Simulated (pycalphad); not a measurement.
CALPHAD calculation (pycalphad, COST 507 light-alloy database (1999)), 1 atm. The database dates from 1999; later assessments differ in places, in temperatures and in the compounds included. Diffusion is slow at the low end, where real alloys seldom reach equilibrium.

Question: How does the equilibrium phase assembly of Zr-63.2Si (at.%) change on cooling from 2527 °C to 227 °C?

Answer: 
```tsv
T (°C)	phases above	phases below
2113.8	LIQUID	LIQUID + SIZR
1627.2	LIQUID + SIZR	SI2ZR + SIZR
```
Changes were sought between steps of 50 K, so a narrower field can be missed.

Database names, with the compositions (at.%) that they take in these runs: SIZR: Zr 50 Si 50; SI2ZR: Si 67 Zr 33.
